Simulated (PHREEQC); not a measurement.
Part of a PHREEQC output (ion-association model, phreeqc.dat) (species under 1e-09 mol/kgw left out):

```
Initial solution 1.

-----------------------------Solution composition------------------------------

	Elements           Molality       Moles

	Fe(2)             1.400e-02   1.400e-02
	N(-3)             3.000e-03   3.000e-03
	Na                4.400e-03   4.400e-03
	S(6)              1.770e-02   1.770e-02

----------------------------Description of solution----------------------------

                                       pH  =   5.334      Charge balance
                                       pe  =   4.000
    Specific Conductance (µS/cm,  81°C)  = 5694
                        Density (g/cm³)  =   0.97372
                               Volume (L)  =   1.02969
                        Activity of water  =   0.999
                 Ionic strength (mol/kgw)  =   3.913e-02
                       Mass of water (kg)  =   1.000e+00
                 Total alkalinity (eq/kg)  =  -2.202e-14
                       Temperature (°C)  =  81.00
                  Electrical balance (eq)  =  -5.424e-14
 Percent error, 100*(Cat-|An|)/(Cat+|An|)  =  -0.00
                               Iterations  =   6
                                  Total H  = 1.110245e+02
                                  Total O  = 5.557703e+01

----------------------------Distribution of species----------------------------

                                               Log       Log       Log    mole V
   Species          Molality    Activity  Molality  Activity     Gamma  cm³/mol

   H+              5.457e-06   4.637e-06    -5.263    -5.334    -0.071      0.00
   OH-             7.173e-08   5.807e-08    -7.144    -7.236    -0.092     -4.40
   H2O             5.551e+01   9.995e-01     1.744    -0.000     0.000     18.55
Fe(2)         1.400e-02
   Fe+2            7.160e-03   3.402e-03    -2.145    -2.468    -0.323    -19.74
   FeSO4           6.830e-03   6.892e-03    -2.166    -2.162     0.004    -13.60
   FeOH+           9.550e-06   7.855e-06    -5.020    -5.105    -0.085     (0)
   FeHSO4+         4.580e-07   3.741e-07    -6.339    -6.427    -0.088     (0)
N(-3)         3.000e-03
   NH4+            2.821e-03   2.256e-03    -2.550    -2.647    -0.097     18.08
   NH4SO4-         1.712e-04   1.399e-04    -3.766    -3.854    -0.088     47.01
   NH3             7.489e-06   7.556e-06    -5.126    -5.122     0.004     24.32
Na            4.400e-03
   Na+             4.262e-03   3.499e-03    -2.370    -2.456    -0.086      0.33
   NaSO4-          1.378e-04   1.138e-04    -3.861    -3.944    -0.083     10.64
S(6)          1.770e-02
   SO4-2           1.055e-02   4.811e-03    -1.977    -2.318    -0.341     15.95
   FeSO4           6.830e-03   6.892e-03    -2.166    -2.162     0.004    -13.60
   NH4SO4-         1.712e-04   1.399e-04    -3.766    -3.854    -0.088     47.01
   NaSO4-          1.378e-04   1.138e-04    -3.861    -3.944    -0.083     10.64
   HSO4-           1.120e-05   9.147e-06    -4.951    -5.039    -0.088     41.51
   FeHSO4+         4.580e-07   3.741e-07    -6.339    -6.427    -0.088     (0)

------------------------------Saturation indices-------------------------------

  Phase               SI** log IAP   log K(354 K,   1 atm)

  H2(g)           -18.89    -22.02   -3.13  H2
  H2O(g)           -0.32     -0.00    0.32  H2O
  Melanterite      -3.05     -4.79   -1.74  FeSO4:7H2O
  NH3(g)           -5.97     -5.12    0.85  NH3
  O2(g)           -30.02    -33.12   -3.11  O2

**For a gas, SI = log10(fugacity). Fugacity = pressure * phi / 1 atm.
  For ideal gases, phi = 1.
```

### Question
What share of the Na does its main species hold, and what mean charge does dissolved Na carry?

### Answer
Na+ holds 97 % of the Na; over all its species the charge per Na is 0.94.

No solid was allowed to form. Complexes and solids missing from the database can't appear. At this temperature some constants are extrapolated from 25 °C, and those without enthalpy data are left unchanged. Rows of some solids may be left out of the saturation table. The pe isn't typed and stays at its default of 4, so the indices of metals, sulfur and redox gases mean little. Solids whose constants lack an enthalpy keep their 25 °C log K in the table.
